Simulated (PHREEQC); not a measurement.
PHREEQC input (ion-association model, phreeqc.dat):

```
SOLUTION 1
  temp 20
  units mol/kgw
  pH 7 charge
  P 0.21
  K 0.21
  S(6) 0.012
  Na 0.024
END
```

Output (species under 1e-12 mol/kgw left out):

```
Initial solution 1.

-----------------------------Solution composition------------------------------

	Elements           Molality       Moles

	K                 2.100e-01   2.100e-01
	Na                2.400e-02   2.400e-02
	P                 2.100e-01   2.100e-01
	S(6)              1.200e-02   1.200e-02

----------------------------Description of solution----------------------------

                                       pH  =   4.385      Charge balance
                                       pe  =   4.000
    Specific Conductance (µS/cm,  20°C)  = 16754
                        Density (g/cm³)  =   1.01903
                               Volume (L)  =   1.01105
                        Activity of water  =   0.992
                 Ionic strength (mol/kgw)  =   2.401e-01
                       Mass of water (kg)  =   1.000e+00
                 Total alkalinity (eq/kg)  =  -5.102e-14
                       Temperature (°C)  =  20.00
                  Electrical balance (eq)  =   2.531e-13
 Percent error, 100*(Cat-|An|)/(Cat+|An|)  =   0.00
                               Iterations  =  12
                                  Total H  = 1.114324e+02
                                  Total O  = 5.639422e+01

----------------------------Distribution of species----------------------------

                                               Log       Log       Log    mole V
   Species          Molality    Activity  Molality  Activity     Gamma  cm³/mol

   H+              5.206e-05   4.123e-05    -4.283    -4.385    -0.101      0.00
   OH-             2.374e-10   1.648e-10    -9.624    -9.783    -0.159     -3.66
   H2O             5.551e+01   9.923e-01     1.744    -0.003     0.000     18.05
K             2.100e-01
   K+              2.069e-01   1.448e-01    -0.684    -0.839    -0.155      9.20
   KSO4-           3.026e-03   2.229e-03    -2.519    -2.652    -0.133     34.38
   KHPO4-          8.605e-05   6.339e-05    -4.065    -4.198    -0.133     39.15
Na            2.400e-02
   Na+             2.371e-02   1.758e-02    -1.625    -1.755    -0.130     -1.14
   NaSO4-          2.773e-04   2.043e-04    -3.557    -3.690    -0.133     18.02
   NaHPO4-         1.045e-05   7.696e-06    -4.981    -5.114    -0.133     49.61
P             2.100e-01
   H2PO4-          2.083e-01   1.534e-01    -0.681    -0.814    -0.133     33.98
   H3PO4           8.294e-04   8.765e-04    -3.081    -3.057     0.024     47.12
   HPO4-2          7.966e-04   2.246e-04    -3.099    -3.649    -0.550      8.51
   KHPO4-          8.605e-05   6.339e-05    -4.065    -4.198    -0.133     39.15
   NaHPO4-         1.045e-05   7.696e-06    -4.981    -5.114    -0.133     49.61
   PO4-3           5.061e-11   2.218e-12   -10.296   -11.654    -1.358    -19.31
S(6)          1.200e-02
   SO4-2           8.685e-03   2.395e-03    -2.061    -2.621    -0.559     15.45
   KSO4-           3.026e-03   2.229e-03    -2.519    -2.652    -0.133     34.38
   NaSO4-          2.773e-04   2.043e-04    -3.557    -3.690    -0.133     18.02
   HSO4-           1.163e-05   8.627e-06    -4.934    -5.064    -0.130     40.30

------------------------------Saturation indices-------------------------------

  Phase               SI** log IAP   log K(293 K,   1 atm)

  H2(g)           -16.81    -19.90   -3.09  H2
  H2O(g)           -1.64     -0.00    1.63  H2O
  O2(g)           -51.38    -54.23   -2.85  O2

**For a gas, SI = log10(fugacity). Fugacity = pressure * phi / 1 atm.
  For ideal gases, phi = 1.
```

This is a speciation only: nothing precipitates in the calculation. Complexes and solids missing from the database can't appear. Rows of some solids may be left out of the saturation table. The pe isn't typed and stays at its default of 4, so the indices of metals, sulfur and redox gases mean little.
